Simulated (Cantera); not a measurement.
Cantera run:

```python
import numpy as np
import cantera as ct

gas_names = """
    NH3 NF3 K H
""".split()
cond_names = """
    KHF2(a) KHF2(b) KHF2(L)
""".split()


def load(file, names, dense=False):
    # The tables refer to 1 bar. Condensed volumes are neglected.
    table = {s.name: s for s in ct.Species.list_from_file(file)}
    out = []
    for n in names:
        d = dict(table[n].input_data)
        d["thermo"] = dict(d["thermo"], **{"reference-pressure": 1e5})
        if dense:
            d["equation-of-state"] = {"model": "constant-volume", "density": "1e6 g/cm^3"}
        out.append(ct.Species.from_dict(d))
    return out


species = {s.name: s for s in load("nasa_gas.yaml", gas_names) + load("nasa_condensed.yaml", cond_names)}
# Each term lists the table entries of one substance; the one whose range holds T is used.
reactions = {
    '3 KHF2 + 2 NH3(g) = 2 NF3(g) + 3 K(g) + 9 H(g)':
        [(-3, ['KHF2(a)', 'KHF2(b)', 'KHF2(L)']), (-2, ['NH3']), (2, ['NF3']), (3, ['K']), (9, ['H'])],
}


def pick(names, T):
    return next(species[n] for n in names if species[n].thermo.min_temp <= T <= species[n].thermo.max_temp)


results = []
for label, terms in reactions.items():
    print(label)
    print("     T/K   dH/kJ  dS/(J/K)   dG/kJ   log10 K")
    for T in [1875, 1925, 1975, 2025, 2075, 2125, 2175, 2225, 2275]:
        used = [(nu, pick(names, T)) for nu, names in terms]
        dH = sum(nu * s.thermo.h(T) for nu, s in used) / 1e6
        dS = sum(nu * s.thermo.s(T) for nu, s in used) / 1e3
        dG = dH - T * dS / 1e3
        logK = -dG * 1e6 / (ct.gas_constant * T * np.log(10))
        results.append((label, T, dH, dS, dG, logK, [s.name for _, s in used]))
        print(f"{T:8g} {dH:8.1f} {dS:8.1f} {dG:8.1f} {logK:8.2f}")
```

Output:

```
3 KHF2 + 2 NH3(g) = 2 NF3(g) + 3 K(g) + 9 H(g)
     T/K   dH/kJ  dS/(J/K)   dG/kJ   log10 K
    1875   4775.7   1221.5   2485.4   -69.24
    1925   4774.0   1220.6   2424.4   -65.78
    1975   4772.2   1219.7   2363.4   -62.50
    2025   4770.4   1218.8   2302.4   -59.39
    2075   4768.6   1217.9   2241.5   -56.42
    2125   4766.7   1217.0   2180.6   -53.60
    2175   4764.9   1216.1   2119.8   -50.91
    2225   4763.0   1215.3   2059.0   -48.34
    2275   4761.1   1214.4   1998.2   -45.88
```

Source: NASA polynomial tables (part measured, part estimated), evaluated in Cantera. Condensed species are held in their standard states even where they would react or evaporate.
